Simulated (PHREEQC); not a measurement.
PHREEQC input (ion-association model, wateq4f.dat):

```
SOLUTION_MASTER_SPECIES
  An  An-  0  An  62.0  # stands for a non-complexing anion
SOLUTION_SPECIES
  An- = An-
    -log_k 0
    -gamma 3.0 0
PHASES
  Fix_H+
    H+ = H+
    -log_k 0
SOLUTION 1
  temp 25
  units mmol/kgw
  pH 7 charge
  S(6) 0.0021
  Ag 0.0042
  Cl 0.036
  Cd 0.018
  Na 1
  An 1
END
SELECTED_OUTPUT 1
  -reset false
  -pH true
  -pe true
  -ionic_strength true
  -water true
  -totals Ag Cd Cl Na S S(-2) S(6)
  -molalities Hfo_wOH Hfo_wOH2+ Hfo_wO- Hfo_sOH Hfo_sOH2+ Hfo_sO- Hfo_sOAg Hfo_wOAg Hfo_wSO4- Hfo_wOHSO4-2
    Hfo_sOCd+ Hfo_wOCd+
  -saturation_indices Cd(OH)2 CdOHCl Cerargyrite Ag2O Ag2SO4 Halite Mirabilite
USER_PUNCH 1
  -headings sigma psi
  10 PUNCH EDL("sigma", "Hfo"), EDL("psi", "Hfo")
PRINT
  -reset false
USE solution 1
SURFACE 1
  Hfo_wOH 5.61798e-05 600 0.025
  Hfo_sOH 1.40449e-06
EQUILIBRIUM_PHASES 1
  Fix_H+ -4 HAn 10
    -force_equality true
  O2(g) -0.68 10
END
# ... the last block is repeated for the other 12 points of pH, with NaOH or the acid as the point needs
```

Selected output (columns that matter, 13 of 13 rows; pH added in front):

```
pH	mu	Ag	Cd	Na	S	m_Hfo_wOH	si_Cd(OH)2	si_CdOHCl	si_Cerargyrite	si_Ag2O	si_Halite	si_Mirabilite	sigma	psi
4	0.00117	4.1994e-06	1.8e-05	0.001	1.1021e-09	3.1837e-05	-10.463	-8.7968	-0.1336	-15.419	-9.0627	-13.951	0.10868	0.20514
4.67	0.0010848	4.1967e-06	1.7998e-05	0.001	8.6173e-09	3.6904e-05	-9.1205	-8.1239	-0.1328	-14.079	-9.0615	-13.051	0.061566	0.17791
5.33	0.0010653	4.1846e-06	1.7968e-05	0.001	8.955e-08	3.9404e-05	-7.8007	-7.464	-0.1338	-12.761	-9.0612	-12.033	0.033398	0.14707
6	0.0010598	4.1464e-06	1.7616e-05	0.001	7.2867e-07	4.1359e-05	-6.4692	-6.8024	-0.1376	-11.429	-9.0611	-11.122	0.01771	0.11503
6.67	0.001057	4.1454e-06	1.6708e-05	0.0010004	1.8017e-06	4.2773e-05	-5.1523	-6.1555	-0.1377	-10.089	-9.0608	-10.728	0.0093555	0.083729
7.33	0.0010565	4.1639e-06	1.475e-05	0.001006	2.0739e-06	4.1458e-05	-3.887	-5.5501	-0.1357	-8.7651	-9.0584	-10.662	0.0044646	0.051236
8	0.0010505	4.1223e-06	7.7756e-06	0.0010213	2.0964e-06	3.3193e-05	-2.8275	-5.1603	-0.1397	-7.4338	-9.0515	-10.643	0.0022467	0.028823
8.67	0.0010485	3.9729e-06	1.7436e-06	0.0010376	2.0995e-06	2.3437e-05	-2.1488	-5.1513	-0.1556	-6.1262	-9.0442	-10.628	0.00051963	0.0070065
9.33	0.0010646	3.4501e-06	1.6148e-07	0.001059	2.1e-06	1.9879e-05	-1.9186	-5.5808	-0.2173	-4.9303	-9.0352	-10.611	-0.0019645	-0.025331
10	0.0011466	2.2116e-06	1.7352e-08	0.0011429	2.1e-06	1.7939e-05	-1.8074	-6.1393	-0.4138	-3.9839	-9.0023	-10.549	-0.0059645	-0.061429
10.67	0.0015326	9.392e-07	6.8647e-09	0.0015308	2.1e-06	1.5548e-05	-1.6537	-6.6571	-0.8044	-3.4219	-8.8794	-10.31	-0.014466	-0.095814
11.33	0.0033255	3.839e-07	1.0223e-08	0.003326	2.1e-06	1.1734e-05	-1.3417	-7.0131	-1.2803	-3.0378	-8.5586	-9.6878	-0.037251	-0.12368
12	0.01228	4.7585e-07	8.5193e-08	0.012284	2.1e-06	4.6763e-06	-0.4287	-6.7923	-1.5841	-2.2608	-8.0348	-8.6923	-0.085699	-0.13281
```
